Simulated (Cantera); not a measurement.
# Dilute partial oxidation

A perfectly stirred reactor is fed with C₂H₄ : O₂ : N₂ = 0.0026 : 0.0062 : 1 (molar parts), equivalence ratio 1.3, at 5.00 bar; it is held at 1348 K, and followed from long to short residence time.

Model: GRI-Mech 3.0 (53 species, 325 reactions), integrated in Cantera. GRI-Mech 3.0 was tuned for natural gas; its chemistry of ethylene as a main component is partial and can be far from experiment.

| τ (s) | x C₂H₄ | x O₂ | x O | x CH₂O | x NO | x H₂O |
|---|---|---|---|---|---|---|
| 11 | 1.20e-5 | 5.79e-5 | 2.49e-9 | 2.31e-7 | 2.55e-8 | 0.00411 |
| 3.3 | 1.85e-5 | 9.26e-5 | 7.87e-9 | 3.73e-7 | 5.23e-8 | 0.00415 |
| 1.0 | 2.78e-5 | 0.000147 | 2.51e-8 | 6.11e-7 | 1.25e-7 | 0.00419 |
| 0.30 | 4.08e-5 | 0.000237 | 8.10e-8 | 1.02e-6 | 2.98e-7 | 0.00421 |
| 0.090 | 5.92e-5 | 0.000386 | 2.53e-7 | 1.71e-6 | 5.85e-7 | 0.00419 |
| 0.027 | 8.76e-5 | 0.000639 | 7.20e-7 | 2.93e-6 | 8.42e-7 | 0.00410 |
| 0.0080 | 0.000143 | 0.00110 | 1.70e-6 | 5.37e-6 | 7.76e-7 | 0.00385 |
| 0.0024 | 0.000279 | 0.00191 | 2.92e-6 | 1.08e-5 | 4.15e-7 | 0.00327 |
x: mole fraction; the columns are a selection and need not sum to one.
